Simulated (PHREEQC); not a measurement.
Predominance of Mn at 25 °C: total Mn 2e-05 mol/kgw, C(4) 0.0006, in an inert sodium salt; pH is set by adding NaOH or an inert acid, and the ionic strength runs from 0.012 to 0.15 mol/kgw over the map. No CO2 enters from the air. The second axis is pe, inside the stability field of water, with full redox equilibrium; C(-4) is shut off. Only these solids could form: Rhodochrosite, Pyrochroite, Pyrolusite, Manganite, Hausmannite, Bixbyite.  Each point names the form that holds most of the Mn.

All values are PHREEQC results (ion-association model, wateq4f.dat), not measurements.

Q: Which form predominates at each of these points? (1) pH 13, pe -11.5 (Eh -0.68 V); (2) pH 9, pe -7 (Eh -0.41 V); (3) pH 3, pe 8 (Eh 0.47 V); (4) pH 9, pe -4 (Eh -0.24 V); (5) pH 13, pe -1 (Eh -0.06 V); (6) pH 13, pe -7 (Eh -0.41 V).

A: (1) Pyrochroite (solid); (2) Rhodochrosite (solid); (3) Mn+2; (4) Rhodochrosite (solid); (5) Hausmannite (solid); (6) Pyrochroite (solid).

Phases and species missing from the database can't appear, and slow reactions may keep a real system off this map.
